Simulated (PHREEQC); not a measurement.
PHREEQC input (ion-association model, wateq4f.dat):

```
SOLUTION 1
  temp 53
  units mol/kgw
  pH 7 charge
  As(5) 0.0021
  Na 0.0562
  Cl 0.0582
END
```

Output (species under 1e-08 mol/kgw left out):

```
Initial solution 1.

-----------------------------Solution composition------------------------------

	Elements           Molality       Moles

	As(5)             2.100e-03   2.100e-03
	Cl                5.820e-02   5.820e-02
	Na                5.620e-02   5.620e-02

----------------------------Description of solution----------------------------

                                       pH  =   2.552      Charge balance
                                       pe  =   4.000
                        Activity of water  =   0.998
                 Ionic strength (mol/kgw)  =   5.954e-02
                       Mass of water (kg)  =   1.000e+00
                 Total alkalinity (eq/kg)  =  -4.100e-03
                       Temperature (°C)  =  53.00
                  Electrical balance (eq)  =  -3.444e-13
 Percent error, 100*(Cat-|An|)/(Cat+|An|)  =  -0.00
                               Iterations  =   9
                                  Total H  = 1.110207e+02
                                  Total O  = 5.551462e+01

----------------------------Distribution of species----------------------------

                                               Log       Log       Log    mole V
   Species          Molality    Activity  Molality  Activity     Gamma  cm³/mol

   H+              3.341e-03   2.806e-03    -2.476    -2.552    -0.076      0.00
   H2O             5.551e+01   9.980e-01     1.744    -0.001     0.000     18.26
As(5)         2.100e-03
   H2AsO4-         1.341e-03   1.075e-03    -2.872    -2.968    -0.096     (0)
   H3AsO4          7.587e-04   7.692e-04    -3.120    -3.114     0.006     (0)
   HAsO4-2         7.170e-08   2.964e-08    -7.145    -7.528    -0.384     (0)
Cl            5.820e-02
   Cl-             5.820e-02   4.609e-02    -1.235    -1.336    -0.101     (0)
Na            5.620e-02
   Na+             5.620e-02   4.520e-02    -1.250    -1.345    -0.095     (0)

------------------------------Saturation indices-------------------------------

  Phase               SI** log IAP   log K(326 K,   1 atm)

  As2O5(cr)       -13.98     -6.23    7.75  As2O5
  H2(g)           -13.10    -16.36   -3.26  H2
  H2O(g)           -0.85     -0.00    0.85  H2O
  Halite           -4.32     -2.68    1.64  NaCl
  O2(g)           -48.35    -51.39   -3.04  O2

**For a gas, SI = log10(fugacity). Fugacity = pressure * phi / 1 atm.
  For ideal gases, phi = 1.
```

Precipitation was switched off in this run. Constants without temperature data keep their 25 °C values here. Rows of some solids may be left out of the saturation table. The pe isn't typed and stays at its default of 4, so the indices of metals, sulfur and redox gases mean little. Solids whose constants lack an enthalpy keep their 25 °C log K in the table.
